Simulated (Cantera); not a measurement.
Charge: 1 mol Al, 3.6 mol NH3, 2.5 mol CO, equilibrated at 0.133 bar.

Equilibrium computed with Cantera from the NASA thermochemical tables; the gas is ideal and each condensed phase is pure. Candidate condensed phases: Al, AlN, Al2O3, C, C6H6, C7H8, C8H18, H2O; 148 gas species. Kinetics and transport are ignored.

x: gas mole fraction; n: condensed amount in mol.

```tsv
T (°C)	x H2	x N2	x CO	x H2O	x CH4	x CO2	n Al2O3(s)	n C(graphite)
502	0.538	0.259	0.0250	0.0808	0.0788	0.0190	0.500	1.65
552	0.594	0.244	0.0517	0.0517	0.0426	0.0160	0.500	1.69
602	0.625	0.233	0.0821	0.0279	0.0227	0.00966	0.500	1.61
652	0.640	0.226	___	___	___	___	0.500	1.54
702	0.648	0.223	0.114	0.00594	0.00704	0.00168	0.500	1.50
752	0.652	0.221	0.119	0.00274	0.00417	0.000648	0.500	1.49
802	0.655	0.220	0.121	0.00133	0.00258	0.000264	0.500	1.49
852	0.656	0.220	0.121	0.000683	0.00166	0.000115	0.500	1.49
902	0.657	0.220	0.122	___	___	___	0.500	1.49
952	0.657	0.220	0.122	0.000210	0.000757	2.65e-5	0.500	1.50
1002	0.658	0.220	0.122	0.000125	0.000535	1.39e-5	0.500	1.50
1052	0.658	0.220	0.122	7.70e-5	0.000387	7.65e-6	0.500	1.50
1102	0.658	0.220	0.122	4.92e-5	0.000287	4.41e-6	0.500	1.50
1152	0.658	0.219	0.122	3.25e-5	0.000218	2.65e-6	0.500	1.50
```

### Question
Fill in the missing entries.

### Answer

- 902, x H2O: 0.000369
- 902, x CH4: 0.00110
- 902, x CO2: 5.34e-5
- 652, x CO: 0.104
- 652, x H2O: 0.0132
- 652, x CH4: 0.0124
- 652, x CO2: 0.00432
